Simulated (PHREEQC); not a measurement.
Part of a PHREEQC output (ion-association model, phreeqc.dat) (species under 1e-09 mol/kgw left out):

```
Initial solution 1.

-----------------------------Solution composition------------------------------

	Elements           Molality       Moles

	C(4)              3.100e-04   3.100e-04
	F                 1.000e-02   1.000e-02
	K                 6.800e-03   6.800e-03
	P                 5.000e-04   5.000e-04

----------------------------Description of solution----------------------------

                                       pH  =   3.450      Charge balance
                                       pe  =   4.000
    Specific Conductance (µS/cm,  25°C)  = 953
                        Density (g/cm³)  =   0.99744
                               Volume (L)  =   1.00309
                        Activity of water  =   1.000
                 Ionic strength (mol/kgw)  =   7.184e-03
                       Mass of water (kg)  =   1.000e+00
                 Total alkalinity (eq/kg)  =  -3.700e-03
                       Total CO2 (mol/kg)  =   3.100e-04
                       Temperature (°C)  =  25.00
                  Electrical balance (eq)  =  -2.017e-15
 Percent error, 100*(Cat-|An|)/(Cat+|An|)  =  -0.00
                               Iterations  =   8
                                  Total H  = 1.110171e+02
                                  Total O  = 5.550884e+01

----------------------------Distribution of species----------------------------

                                               Log       Log       Log    mole V
   Species          Molality    Activity  Molality  Activity     Gamma  cm³/mol

   H+              3.840e-04   3.546e-04    -3.416    -3.450    -0.035      0.00
   H2O             5.551e+01   9.997e-01     1.744    -0.000     0.000     18.07
C(4)          3.100e-04
   CO2             3.096e-04   3.101e-04    -3.509    -3.509     0.001     34.43
   HCO3-           4.240e-07   3.888e-07    -6.373    -6.410    -0.038     24.75
   (CO2)2          1.762e-09   1.765e-09    -8.754    -8.753     0.001     68.87
F             1.000e-02
   F-              6.625e-03   6.050e-03    -2.179    -2.218    -0.039     -1.27
   HF              3.212e-03   3.217e-03    -2.493    -2.492     0.001     12.50
   HF2-            8.166e-05   7.469e-05    -4.088    -4.127    -0.039     22.11
K             6.800e-03
   K+              6.800e-03   6.212e-03    -2.167    -2.207    -0.039      9.06
   KHPO4-          1.012e-09   9.279e-10    -8.995    -9.032    -0.038     38.17
P             5.000e-04
   H2PO4-          4.771e-04   4.375e-04    -3.321    -3.359    -0.038     33.26
   H3PO4           2.280e-05   2.284e-05    -4.642    -4.641     0.001     47.41
   HPO4-2          1.087e-07   7.661e-08    -6.964    -7.116    -0.152      6.91
   KHPO4-          1.012e-09   9.279e-10    -8.995    -9.032    -0.038     38.17

------------------------------Saturation indices-------------------------------

  Phase               SI** log IAP   log K(298 K,   1 atm)

  CO2(g)           -2.04     -3.51   -1.47  CO2
  H2(g)           -14.95    -18.05   -3.10  H2
  H2O(g)           -1.50     -0.00    1.50  H2O
  O2(g)           -53.39    -56.28   -2.89  O2

**For a gas, SI = log10(fugacity). Fugacity = pressure * phi / 1 atm.
  For ideal gases, phi = 1.
```

What share of the P does its main species hold, and what mean charge does dissolved P carry?

H2PO4- holds 95 % of the P; over all its species the charge per P is -0.95.

Precipitation was switched off in this run. Rows of some solids may be left out of the saturation table. The pe isn't typed and stays at its default of 4, so the indices of metals, sulfur and redox gases mean little.
